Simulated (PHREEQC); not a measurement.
PHREEQC input (Pitzer model, pitzer.dat):

```
SOLUTION 1
  temp 25
  units mol/kgw
  pH 7 charge
  C(4) 2.1
  Na 4.2
  Cl 0.54
  K 0.54
END
```

Output:

```
Initial solution 1.

-----------------------------Solution composition------------------------------

	Elements           Molality       Moles

	C(4)              2.100e+00   2.100e+00
	Cl                5.400e-01   5.400e-01
	K                 5.400e-01   5.400e-01
	Na                4.200e+00   4.200e+00

----------------------------Description of solution----------------------------

                                       pH  =  11.920      Charge balance
                                       pe  =   4.000
    Specific Conductance (µS/cm,  25°C)  = 115325
                        Density (g/cm³)  =   1.20563
                               Volume (L)  =   1.04756
                        Activity of water  =   0.901
                 Ionic strength (mol/kgw)  =   6.832e+00
                       Mass of water (kg)  =   1.000e+00
                 Total alkalinity (eq/kg)  =   4.200e+00
                       Total CO2 (mol/kg)  =   2.100e+00
                       Temperature (°C)  =  25.00
                  Electrical balance (eq)  =  -6.853e-14
 Percent error, 100*(Cat-|An|)/(Cat+|An|)  =  -0.00
                               Iterations  =  19
                         Gamma iterations  =   5
                      Osmotic coefficient  =   0.78503
                         Density of water  =   0.99704
                                  Total H  = 1.110278e+02
                                  Total O  = 6.181392e+01

----------------------------Distribution of species----------------------------

                                                    MacInnes  MacInnes
                                MacInnes       Log       Log       Log    mole V
   Species          Molality    Activity  Molality  Activity     Gamma  cm³/mol

   OH-             7.704e-03   7.575e-03    -2.113    -2.121    -0.007      5.78
   H+              3.162e-12   1.204e-12   -11.500   -11.920    -0.420      0.00
   H2O             5.551e+01   9.008e-01     1.744    -0.045     0.000     18.07
C(4)          2.100e+00
   CO3-2           2.092e+00   6.978e-02     0.321    -1.156    -1.477      9.84
   HCO3-           7.704e-03   1.834e-03    -2.113    -2.736    -0.623     38.48
   CO2             2.507e-09   5.381e-09    -8.601    -8.269     0.332     34.43
Cl            5.400e-01
   Cl-             5.400e-01   3.412e-01    -0.268    -0.467    -0.199     20.21
K             5.400e-01
   K+              5.400e-01   3.456e-01    -0.268    -0.461    -0.194     12.49
Na            4.200e+00
   Na+             4.200e+00   1.961e+00     0.623     0.293    -0.331      1.43

------------------------------Saturation indices-------------------------------

  Phase               SI** log IAP   log K(298 K,   1 atm)

  CO2(g)           -6.80     -8.27   -1.47  CO2
  H2O(g)           -1.55     -0.05    1.50  H2O
  Halite           -1.76     -0.17    1.58  NaCl
  Kalicinite       -3.60    -13.54   -9.94  KHCO3
  Nahcolite        -2.04    -12.78  -10.74  NaHCO3
  Natron           -0.20     -1.02   -0.82  Na2CO3:10H2O
  Sylvite          -1.83     -0.93    0.90  KCl
  Trona            -2.06    -13.44  -11.38  Na3H(CO3)2:2H2O

**For a gas, SI = log10(fugacity). Fugacity = pressure * phi / 1 atm.
  For ideal gases, phi = 1.
```

Precipitation was switched off in this run. In brines, pH and single-ion activities rest on the MacInnes convention. Rows of some solids may be left out of the saturation table. The pe isn't typed and stays at its default of 4, so the indices of metals, sulfur and redox gases mean little.
